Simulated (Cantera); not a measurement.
An isothermal, constant-pressure homogeneous reactor starts with 60.5 % CH4, 30.2 % CO2, 9.07 % H2, 0.175 % N2, at 1973 K and 10000 Pa.

Detailed kinetics in Cantera: GRI-Mech 3.0 (53 species, 325 reactions). GRI-Mech 3.0 stops at C3 and has no aromatics, soot or wall deposition, so with more carbon than oxygen in the feed, carbon stays in small species such as C2H2 where larger ones or solid carbon would form.

One state of this run: x CH4 = 0.441; x CO2 = 0.274; x H2 = 0.204; x HCO = 4.02e-6; x CO = 0.00649; x HO2 = 2.59e-12. x: mole fraction; the columns are a selection and need not sum to one.

Question: Which value of t (s) does it belong to?
A. 3.00e-5
B. 0.000874
C. 0.0591
D. 0.000376

Answer: D, 0.000376
